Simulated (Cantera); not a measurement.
An adiabatic, constant-pressure homogeneous reactor starts with CH3OH : O2 : N2 : H2O = 1 : 0.625 : 2.35 : 0.76 (molar parts), at 1350 K and 1.68 atm. Integrator tolerance rtol = 1e-08.

Detailed kinetics in Cantera: GRI-Mech 3.0 (53 species, 325 reactions). GRI-Mech 3.0 was tuned for natural gas; its chemistry of methanol as a main component is partial and can be far from experiment.

What does this change do: CH3OH 1 to 1.8 parts?


```csv
quantity,before,after
time of steepest temperature rise,0.406 ms,0.366 ms
temperature at 0.400 s,2210 K,1764 K
equilibrium temperature,2210 K,1761 K
x(CH3OH) at 0.400 s,<1e-12 (gas-phase equilibrium <1e-12),9.69e-9 (gas-phase equilibrium 6.02e-12)
x(O2) at 0.400 s,2.72e-6 (gas-phase equilibrium 2.72e-6),3.76e-10 (gas-phase equilibrium 3.59e-10)
x(H2O) at 0.400 s,0.287 (gas-phase equilibrium 0.287),0.204 (gas-phase equilibrium 0.204)
x(H2O2) at 0.400 s,2.16e-9 (gas-phase equilibrium 2.16e-9),3.93e-12 (gas-phase equilibrium 3.82e-12)
x(CH2O) at 0.400 s,1.36e-8 (gas-phase equilibrium 1.36e-8),6.13e-8 (gas-phase equilibrium 3.92e-8)
```

What does this change do: 0.18 parts CO2 added?


```csv
quantity,before,after
time of steepest temperature rise,0.406 ms,0.413 ms
temperature at 0.400 s,2210 K,2169 K
equilibrium temperature,2210 K,2169 K
x(CH3OH) at 0.400 s,<1e-12 (gas-phase equilibrium <1e-12),<1e-12 (gas-phase equilibrium <1e-12)
x(O2) at 0.400 s,2.72e-6 (gas-phase equilibrium 2.72e-6),2.21e-6 (gas-phase equilibrium 2.21e-6)
x(H2O) at 0.400 s,0.287 (gas-phase equilibrium 0.287),0.294 (gas-phase equilibrium 0.294)
x(H2O2) at 0.400 s,2.16e-9 (gas-phase equilibrium 2.16e-9),1.78e-9 (gas-phase equilibrium 1.78e-9)
x(CH2O) at 0.400 s,1.36e-8 (gas-phase equilibrium 1.36e-8),1.32e-8 (gas-phase equilibrium 1.32e-8)
```
